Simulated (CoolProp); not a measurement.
The fluid at 369.46 K and 0.0242 MPa flows at 0.086 m/s in a round tube of 25 mm bore and 45 µm roughness, fully developed (64/Re and Nu = 3.66 if laminar; Colebrook and Gnielinski if turbulent). The same conditions are run with several fluids, on thermodynamics alone (safety and materials aside).

Values from CoolProp's reference Helmholtz-energy equation of state of each fluid (ethylbenzene: Zhou 2012; nitrogen: Span 2000; normal hydrogen: Leachman 2009; water: Wagner 2002; CHF3 (R23): Penoncello 2003).

```json
[
 {"fluid": "ethylbenzene", "Reynolds number": "214", "Darcy friction factor": "0.299", "pressure drop (Pa/m)": "0.0376", "heat-transfer coefficient (W/(m² K))": "2.26", "mass flow (kg/h)": "0.129"},
 {"fluid": "nitrogen", "Reynolds number": "…", "Darcy friction factor": "2.82", "pressure drop (Pa/m)": "0.0922", "heat-transfer coefficient (W/(m² K))": "4.50", "mass flow (kg/h)": "0.0335"},
 {"fluid": "normal hydrogen", "Reynolds number": "3.31", "Darcy friction factor": "19.4", "pressure drop (Pa/m)": "0.0455", "heat-transfer coefficient (W/(m² K))": "…", "mass flow (kg/h)": "0.00241"},
 {"fluid": "water", "Reynolds number": "25.2", "Darcy friction factor": "2.54", "pressure drop (Pa/m)": "…", "heat-transfer coefficient (W/(m² K))": "…", "mass flow (kg/h)": "0.0216"},
 {"fluid": "CHF3 (R23)", "Reynolds number": "65.2", "Darcy friction factor": "0.981", "pressure drop (Pa/m)": "…", "heat-transfer coefficient (W/(m² K))": "2.54", "mass flow (kg/h)": "0.0839"}
]
```

Q: Some entries are withheld; supply them.

A: 
- nitrogen, Reynolds number: 22.7
- normal hydrogen, heat-transfer coefficient (W/(m² K)): 31.9
- water, pressure drop (Pa/m): 0.0536
- water, heat-transfer coefficient (W/(m² K)): 3.51
- CHF3 (R23), pressure drop (Pa/m): 0.0801

Transport values come from each fluid's own correlations; those of ethylbenzene are estimates that may be off by 10 % or more.
